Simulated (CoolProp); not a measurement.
The fluid at 298.15 K and 13.3 MPa is throttled through a valve to 8.53 MPa with no heat exchange. The same conditions are run with several fluids, on thermodynamics alone (safety and materials aside).

Values from CoolProp's reference Helmholtz-energy equation of state of each fluid (R1336mzz(Z): McLinden 2020; n-undecane: Aleksandrov 2011; R1234ze(E): Thol 2016; octamethyltrisiloxane (MDM): Thol 2017; chlorine: Thol 2021).

Rank R1336mzz(Z), n-undecane, R1234ze(E), octamethyltrisiloxane (MDM), chlorine by temperature change (K), highest first.

octamethyltrisiloxane (MDM) (+2.2), n-undecane (+2.1), R1336mzz(Z) (+1.5), chlorine (+1.4), R1234ze(E) (+1.0)

```json
[
 {"fluid": "R1336mzz(Z)", "final density (kg/m³)": "1390"},
 {"fluid": "n-undecane", "final density (kg/m³)": "741"},
 {"fluid": "R1234ze(E)", "final density (kg/m³)": "1200"},
 {"fluid": "octamethyltrisiloxane (MDM)", "final density (kg/m³)": "825"},
 {"fluid": "chlorine", "final density (kg/m³)": "1410"}
]
```
